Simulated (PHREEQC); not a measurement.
Part of a PHREEQC output (ion-association model, wateq4f.dat) (species under 1e-09 mol/kgw left out):

```
Initial solution 1.

-----------------------------Solution composition------------------------------

	Elements           Molality       Moles

	B                 1.600e-04   1.600e-04
	N(-3)             9.800e-03   9.800e-03
	P                 4.900e-03   4.900e-03

----------------------------Description of solution----------------------------

                                       pH  =   8.008      Charge balance
                                       pe  =   4.000
                        Activity of water  =   1.000
                 Ionic strength (mol/kgw)  =   1.373e-02
                       Mass of water (kg)  =   1.000e+00
                 Total alkalinity (eq/kg)  =   4.900e-03
                       Temperature (°C)  =  25.00
                  Electrical balance (eq)  =  -1.315e-13
 Percent error, 100*(Cat-|An|)/(Cat+|An|)  =  -0.00
                               Iterations  =   5
                                  Total H  = 1.110570e+02
                                  Total O  = 5.552630e+01

----------------------------Distribution of species----------------------------

                                               Log       Log       Log    mole V
   Species          Molality    Activity  Molality  Activity     Gamma  cm³/mol

   OH-             1.151e-06   1.020e-06    -5.939    -5.992    -0.053     (0)
   H+              1.087e-08   9.816e-09    -7.964    -8.008    -0.044      0.00
   H2O             5.551e+01   9.997e-01     1.744    -0.000     0.000     18.07
B             1.600e-04
   H3BO3           1.500e-04   1.505e-04    -3.824    -3.823     0.001     (0)
   H2BO3-          1.000e-05   8.822e-06    -5.000    -5.054    -0.055     (0)
N(-3)         9.800e-03
   NH4+            9.319e-03   8.279e-03    -2.031    -2.082    -0.051     (0)
   NH3             4.807e-04   4.807e-04    -3.318    -3.318     0.000     (0)
P             4.900e-03
   HPO4-2          4.407e-03   2.778e-03    -2.356    -2.556    -0.200     (0)
   H2PO4-          4.922e-04   4.392e-04    -3.308    -3.357    -0.049     (0)
   PO4-3           3.604e-07   1.276e-07    -6.443    -6.894    -0.451     (0)

------------------------------Saturation indices-------------------------------

  Phase               SI** log IAP   log K(298 K,   1 atm)

  H2(g)           -24.02    -27.17   -3.15  H2
  H2O(g)           -1.51     -0.00    1.51  H2O
  NH3(g)           -5.09     -3.32    1.77  NH3
  O2(g)           -35.16    -38.05   -2.89  O2

**For a gas, SI = log10(fugacity). Fugacity = pressure * phi / 1 atm.
  For ideal gases, phi = 1.
```

### Question
What share of the B does its main species hold, and what mean charge does dissolved B carry?

### Answer
H3BO3 holds 94 % of the B; over all its species the charge per B is -0.06.

Precipitation was switched off in this run. H3PO4, which wateq4f.dat lacks, is added to it with the constant of phreeqc.dat. Rows of some solids may be left out of the saturation table. The pe isn't typed and stays at its default of 4, so the indices of metals, sulfur and redox gases mean little.
